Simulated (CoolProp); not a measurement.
A single-stage vapour-compression cycle with the fluid: evaporating at 250.15 K (dew point), condensing at 289.15 K (bubble point), superheat 10 K, subcooling 8 K, compressor efficiency 0.7, no pressure losses. The same conditions are run with several fluids, on thermodynamics alone (safety and materials aside).

The numbers come from the reference Helmholtz-energy equation of state of each fluid (R227EA: Lemmon 2016; isopentane: Lemmon 2006; isobutane: Bücker 2006; carbonyl sulfide: Lemmon 2006; R11: Jacobsen 1992; R123: Younglove 1994) in CoolProp.

```csv
fluid,cooling COP,pressure ratio,discharge temperature (K),refrigerating effect (kJ/kg),volumetric capacity (kJ/m³)
R227EA,3.98,4.54,300.2,108,662
isopentane,4.16,5.76,311.3,328,127
isobutane,4.10,4.19,312.3,320,563
carbonyl sulfide,3.93,3.32,359.6,257,2320
R11,4.16,5.68,335.6,177,152
R123,4.15,6.36,322.0,166,120
```
